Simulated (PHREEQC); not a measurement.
**Silver or lead bath**

Consider water at 59 °C with 0.0017 mol/kgw PbCl2 and 0.22 mol/kgw KNO3. Closed to the air; pH follows from the charge balance.

Equilibrium calculation in PHREEQC: ion-association model, phreeqc.dat.

### Question
Give the saturation index SI = log(IAP/K) of Sylvite (KCl), Pb(OH)2 (Pb(OH)2), before anything precipitates. Which could form?

### Answer
Sylvite -4.51; Pb(OH)2 +0.54. Supersaturated: Pb(OH)2. (pH 5.62.)

At this temperature some constants are extrapolated from 25 °C, and those without enthalpy data are left unchanged.

A positive SI says that a solid can form, not how fast.
